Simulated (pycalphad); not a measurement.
CALPHAD calculation (pycalphad, COST 507 light-alloy database (1999)), 1 atm. The database dates from 1999; later assessments differ in places, in temperatures and in the compounds included. Phase fractions are per mole of atoms.

Give the equilibrium state of Si-39.75Cu (at.%) at 917 °C.


```
T = 1190.00 K, P = 101325 Pa, N = 1 mol of atoms
G = -51513 J/mol, H = 31826 J/mol, S = 70.03 J/(mol K)  (SER reference)
chemical potentials (J/mol): Si -39826, Cu -69229
phase             fraction      x(Si)      x(Cu)
LIQUID              0.6293     0.3683     0.6317
DIAMOND_A4          0.3707     1.0000       none
```

Give the equilibrium state of Si-39.75Cu (at.%) at 637 °C.


```
T = 910.00 K, P = 101325 Pa, N = 1 mol of atoms
G = -34183 J/mol, H = 16505 J/mol, S = 55.70 J/(mol K)  (SER reference)
chemical potentials (J/mol): Si -26232, Cu -46234
phase             fraction      x(Si)      x(Cu)
CU19SI6_ETA         0.5230     0.2400     0.7600
DIAMOND_A4          0.4770     1.0000       none
```

Database names, with the compositions (at.%) that they take in these runs: CU19SI6_ETA: Cu 76 Si 24. DIAMOND_A4 is diamond (Si). An entry "none" or "no" means that the model of the phase leaves that element out.
